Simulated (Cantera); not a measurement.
A Cantera script and what it prints.

```python
import numpy as np
import cantera as ct

gas_names = """
    OH VO2 H2O
""".split()
cond_names = """
    VO(s) VO(L)
""".split()


# ... load() reads the species with a 1 bar reference pressure and builds the phases ...
species = {s.name: s for s in load("nasa_gas.yaml", gas_names) + load("nasa_condensed.yaml", cond_names)}
# Each term lists the table entries of one substance; the one whose range holds T is used.
reactions = {
    '2 OH(g) + VO = VO2(g) + H2O(g)':
        [(-2, ['OH']), (-1, ['VO(s)', 'VO(L)']), (1, ['VO2']), (1, ['H2O'])],
}


def pick(names, T):
    return next(species[n] for n in names if species[n].thermo.min_temp <= T <= species[n].thermo.max_temp)


results = []
for label, terms in reactions.items():
    print(label)
    print("     T/K   dH/kJ  dS/(J/K)   dG/kJ   log10 K")
    for T in [1023, 1223, 1423, 1623, 1823, 2023]:
        used = [(nu, pick(names, T)) for nu, names in terms]
        dH = sum(nu * s.thermo.h(T) for nu, s in used) / 1e6
        dS = sum(nu * s.thermo.s(T) for nu, s in used) / 1e3
        dG = dH - T * dS / 1e3
        logK = -dG * 1e6 / (ct.gas_constant * T * np.log(10))
        results.append((label, T, dH, dS, dG, logK, [s.name for _, s in used]))
        print(f"{T:8g} {dH:8.1f} {dS:8.1f} {dG:8.1f} {logK:8.2f}")
```

It prints:

```
2 OH(g) + VO = VO2(g) + H2O(g)
     T/K   dH/kJ  dS/(J/K)   dG/kJ   log10 K
    1023   -139.4     16.4   -156.2     7.97
    1223   -144.6     11.8   -159.0     6.79
    1423   -150.2      7.5   -160.9     5.91
    1623   -156.2      3.6   -162.0     5.22
    1823   -162.8     -0.2   -162.4     4.65
    2023   -169.8     -3.8   -162.0     4.18
```

Cantera with NASA thermochemical tables; ideal gases at 1 bar, condensed phases pure. VO: taken at fixed stoichiometry. Condensed species are held in their standard states even where they would react or evaporate.
